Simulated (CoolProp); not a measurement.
Isopentane at 405.37 K and 2.1 MPa is throttled through a valve to 0.191 MPa with no heat exchange. Each further row changes one setting.

Values from CoolProp's reference Helmholtz-energy equation of state, Lemmon 2006. It is a short technical equation, of lower accuracy than the large ones.

```csv
case,temperature change (K),final phase,final density (kg/m³)
as stated,-84.7,___,___
outlet pressure 0.0573 MPa,-119.9,"two-phase, vapour fraction 0.868",2.07
outlet pressure 0.248 MPa,-75.7,___,11.0
```

Fill in the missing entries.


- as stated, final phase: two-phase, vapour fraction 0.693
- as stated, final density (kg/m³): 7.98
- outlet pressure 0.248 MPa, final phase: two-phase, vapour fraction 0.641
